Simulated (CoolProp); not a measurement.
The fluid at 286.58 K and 0.102 MPa is compressed adiabatically to 0.698 MPa with isentropic efficiency 0.75. The same conditions are run with several fluids, on thermodynamics alone (safety and materials aside).

The numbers come from the reference Helmholtz-energy equation of state of each fluid (isobutene: Lemmon 2005; 1-butene: Lemmon 2005; R227EA: Lemmon 2016; R143a: Lemmon and Jacobsen 2000; ethane: Bücker 2006) in CoolProp.

| fluid | work (kJ/kg) | final temperature (K) | final density (kg/m³) |
|---|---|---|---|
| isobutene | 112 | 361.2 | (withheld) |
| 1-butene | 112 | (withheld) | 14.4 |
| R227EA | (withheld) | (withheld) | 48.8 |
| R143a | (withheld) | 370.5 | 20.2 |
| ethane | 233 | 408.6 | 6.30 |

Question: Some entries are withheld; supply them.

Answer: 
- isobutene, final density (kg/m³): 14.6
- 1-butene, final temperature (K): 364.2
- R227EA, work (kJ/kg): 35.4
- R227EA, final temperature (K): 337.4
- R143a, work (kJ/kg): 77.7
